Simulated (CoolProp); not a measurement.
A single-stage vapour-compression cycle with the fluid: evaporating at 288.15 K (dew point), condensing at 353.15 K (bubble point), superheat 5 K, subcooling 0 K, compressor efficiency 0.65, no pressure losses. The same conditions are run with several fluids, on thermodynamics alone (safety and materials aside).

Computed with CoolProp (reference Helmholtz-energy equation of state of each fluid (R123: Younglove 1994; propylene: Lemmon 2013; isopentane: Lemmon 2006; neopentane: Lemmon 2006; propane: Lemmon 2009; R152A: Outcalt 1996)).

Question: Rank R123, propylene, isopentane, neopentane, propane, R152A by cooling COP, highest first.

Answer: R123 (2.14), isopentane (2.01), R152A (1.91), neopentane (1.82), propane (1.53), propylene (1.48)

```
fluid       pressure ratio  discharge temperature (K)  refrigerating effect (kJ/kg)  volumetric capacity (kJ/m³)
----------  --------------  -------------------------  ----------------------------  ---------------------------
R123                  7.88                      373.6                           111                          443
propylene             4.17                      384.7                           161                         2930
isopentane            7.20                      357.8                           205                          397
neopentane            5.99                      353.1                           160                          611
propane               4.28                      376.5                           161                         2480
R152A                 5.34                      392.5                           170                         2260
```

The compression ends wet for: neopentane.
